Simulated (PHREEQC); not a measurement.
Synthetic water in mg/L, 25 °C, pH 5.94, pe 11.3:

| constituent | mg/L |
|---|---|
| Na | 3.87 |
| K | 0.541 |
| Ca | 1.16 |
| Mg | 2.85 |
| Cl | 6.29 |
| S(6) as SO4 | 5.64 |
| Alkalinity as HCO3 | 10.3 |
| F | 0.126 |
| Ba | 0.41 |

Valence states are taken as typed.

Equilibrium calculation in PHREEQC: ion-association model, wateq4f.dat.

Each row changes one thing in this solution. No solid was allowed to form.

```csv
case,CO2 (mol/kgw),HCO3- (mol/kgw),HF (mol/kgw),CO3-2 (mol/kgw),HSO4- (mol/kgw),MgOH+ (mol/kgw),SI of Barite (BaSO4),SI of Magnesite (MgCO3)
as made,0.000425,0.000170,1.10e-8,7.57e-9,5.84e-9,3.35e-10,+0.09,-4.13
pH from 5.94 to 5.64 at the same alkalinity,0.000855,0.000171,2.19e-8,3.82e-9,1.17e-8,1.68e-10,+0.09,-4.43
all concentrations times 2 at the same typed pH,…,0.000338,2.16e-8,…,1.11e-8,6.42e-10,+0.64,-3.56
Cl from 6.29 to 12.6 mg/L,0.000425,0.000170,1.10e-8,7.61e-9,5.81e-9,3.34e-10,+0.08,-4.13
temperature from 25 to 90 °C at the same typed pH,0.000475,…,3.95e-8,1.19e-8,2.98e-8,…,…,-3.15
```

**Question.** Fill in the missing entries.

**Answer.** 
- all concentrations times 2 at the same typed pH, CO2 (mol/kgw): 0.000837
- all concentrations times 2 at the same typed pH, CO3-2 (mol/kgw): 1.56e-8
- temperature from 25 to 90 °C at the same typed pH, HCO3- (mol/kgw): 0.000169
- temperature from 25 to 90 °C at the same typed pH, MgOH+ (mol/kgw): 3.76e-8
- temperature from 25 to 90 °C at the same typed pH, SI of Barite (BaSO4): -0.40

Complexes and solids missing from the database can't appear. Some of these states are supersaturated (in Barite, for instance). Away from 25 °C the constants follow the database's enthalpies or fits; those with neither stay at their 25 °C values.
